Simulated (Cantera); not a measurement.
Input (Python, Cantera) and output of one run.

```python
import numpy as np
import cantera as ct

gas_names = """
    F FO FO2 F2 F2O FS2F,fluorodisu N NF NF2 NF3 NO NO2 NO3 N2 N2O O O2 O3 S SF SF2 SF3 SF4 SF5 SF6 SN
    SO SOF2 SO2 SO2F2 SO3 S2 S2F2,thiothiony S2O S8
""".split()
cond_names = """
    S(cr1) S(cr2) S(L)
""".split()


# ... load() reads the species with a 1 bar reference pressure and builds the phases ...
atoms = {
    'NF3': {'N': 1, 'F': 3},
    'SO2': {'S': 1, 'O': 2},
    'N2': {'N': 2},
}
top_T = {}  # K; cautious upper limits of use, not melting points


# ... equilibrate(T, P, feed) seeds the gas with the atoms and calls Mixture.equilibrate('TP', solver="vcs", rtol=1e-11, max_steps=5000) ...
results = []
feed = {'NF3': 1, 'SO2': 0.14, 'N2': 33}  # mol
T = 3425  # K
P = 10000  # Pa
mix = equilibrate(T, P, feed)
results.append((T, P, feed, dict(zip(mix.species_names, mix.species_moles))))
x = sorted(zip(gas.X, gas.species_names), reverse=True)
print(f"T = {T:g} K  P = {P:g} Pa  gas = {mix.phase_moles(0):.4g} mol")
print("   x: " + "  ".join(f"{s} {v:.3e}" for v, s in x if v > 0.001))
print("   condensed (mol): " + ("  ".join(f"{mix.phase(i).name} {mix.phase_moles(i):.4g}"
      for i in range(1, mix.n_phases) if mix.phase_moles(i) > 1e-12) or "none"))
```

Result:

```
T = 3425 K  P = 10000 Pa  gas = 36.91 mol
   x: N2 9.070e-01  F 8.128e-02  O 6.529e-03  S 3.661e-03
   condensed (mol): none
```

Method: chemical equilibrium by Gibbs-energy minimisation in Cantera with the NASA 1993 tables (ideal gas, pure condensed phases).
